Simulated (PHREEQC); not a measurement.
Part of a PHREEQC output (ion-association model, phreeqc.dat) (species under 1e-09 mol/kgw left out):

```
Initial solution 1.

-----------------------------Solution composition------------------------------

	Elements           Molality       Moles

	Cl                3.200e-05   3.200e-05
	N(-3)             1.800e-03   1.800e-03
	Na                3.200e-05   3.200e-05
	S(-2)             1.800e-03   1.800e-03

----------------------------Description of solution----------------------------

                                       pH  =   7.696      Charge balance
                                       pe  =   4.000
    Specific Conductance (µS/cm,  45°C)  = 335
                        Density (g/cm³)  =   0.99023
                               Volume (L)  =   1.00996
                        Activity of water  =   1.000
                 Ionic strength (mol/kgw)  =   1.667e-03
                       Mass of water (kg)  =   1.000e+00
                 Total alkalinity (eq/kg)  =   1.800e-03
                       Temperature (°C)  =  45.00
                  Electrical balance (eq)  =  -7.126e-18
 Percent error, 100*(Cat-|An|)/(Cat+|An|)  =  -0.00
                               Iterations  =   5
                                  Total H  = 1.110214e+02
                                  Total O  = 5.550622e+01

----------------------------Distribution of species----------------------------

                                               Log       Log       Log    mole V
   Species          Molality    Activity  Molality  Activity     Gamma  cm³/mol

   OH-             2.102e-06   2.004e-06    -5.677    -5.698    -0.021     -3.76
   H+              2.104e-08   2.013e-08    -7.677    -7.696    -0.019      0.00
   H2O             5.551e+01   9.999e-01     1.744    -0.000     0.000     18.19
Cl            3.200e-05
   Cl-             3.200e-05   3.052e-05    -4.495    -4.515    -0.021     18.29
N(-3)         1.800e-03
   NH4+            1.635e-03   1.558e-03    -2.787    -2.807    -0.021     18.29
   NH3             1.651e-04   1.652e-04    -3.782    -3.782     0.000     24.85
Na            3.200e-05
   Na+             3.200e-05   3.054e-05    -4.495    -4.515    -0.020     -0.66
S(-2)         1.800e-03
   HS-             1.633e-03   1.557e-03    -2.787    -2.808    -0.021     21.12
   H2S             1.673e-04   1.673e-04    -3.777    -3.776     0.000     37.23
   S-2             4.065e-08   3.373e-08    -7.391    -7.472    -0.081     (0)

------------------------------Saturation indices-------------------------------

  Phase               SI** log IAP   log K(318 K,   1 atm)

  H2(g)           -23.49    -26.62   -3.13  H2
  H2O(g)           -1.03     -0.00    1.03  H2O
  H2S(g)           -2.55    -10.50   -7.95  H2S
  Halite          -10.62     -9.03    1.59  NaCl
  NH3(g)           -5.19     -3.78    1.41  NH3
  O2(g)           -30.08    -33.08   -3.01  O2
  Sulfur           15.17     19.62    4.44  S

**For a gas, SI = log10(fugacity). Fugacity = pressure * phi / 1 atm.
  For ideal gases, phi = 1.
```

Task: What share of the S does its main species hold, and what mean charge does dissolved S carry?

Result: HS- holds 91 % of the S; over all its species the charge per S is -0.91.

Precipitation was switched off in this run. Away from 25 °C the constants follow the database's enthalpies or fits; those with neither stay at their 25 °C values. Rows of some solids may be left out of the saturation table. The pe isn't typed and stays at its default of 4, so the indices of metals, sulfur and redox gases mean little. Solids whose constants lack an enthalpy keep their 25 °C log K in the table.
